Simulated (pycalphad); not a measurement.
Computed with pycalphad from the COST 507 light-alloy database (1999), at 1 atm. The database dates from 1999; later assessments differ in places, in temperatures and in the compounds included. Amounts are mole fractions of atoms.

Q: Give the equilibrium state of Cu-55.2Mg-10.75Si (wt.%) at 217 °C.

A: 
```
T = 490.00 K, P = 101325 Pa, N = 1 mol of atoms
G = -28498 J/mol, H = -7879 J/mol, S = 42.08 J/(mol K)  (SER reference)
chemical potentials (J/mol): Cu -45242, Mg -17331, Si -71315
phase             fraction      x(Cu)      x(Mg)      x(Si)
CUMG2               0.5040     0.3333     0.6667       none
MG2SI               0.3600       none     0.6667     0.3333
HCP_A3              0.1360   5.38e-06     1.0000   1.13e-10
```

Q: Give the equilibrium state of Cu-55.2Mg-10.75Si (wt.%) at 777 °C.

A: 
```
T = 1050.00 K, P = 101325 Pa, N = 1 mol of atoms
G = -62145 J/mol, H = 21682 J/mol, S = 79.84 J/(mol K)  (SER reference)
chemical potentials (J/mol): Cu -82248, Mg -55199, Si -75219
phase             fraction      x(Cu)      x(Mg)      x(Si)
LIQUID              0.9316     0.1803     0.7153     0.1043
MG2SI               0.0684       none     0.6667     0.3333
```

Database names, with the compositions (at.%) that they take in these runs: MG2SI: Mg 67 Si 33; CUMG2: Mg 67 Cu 33. HCP_A3 is hcp. An entry "none" or "no" means that the model of the phase leaves that element out.
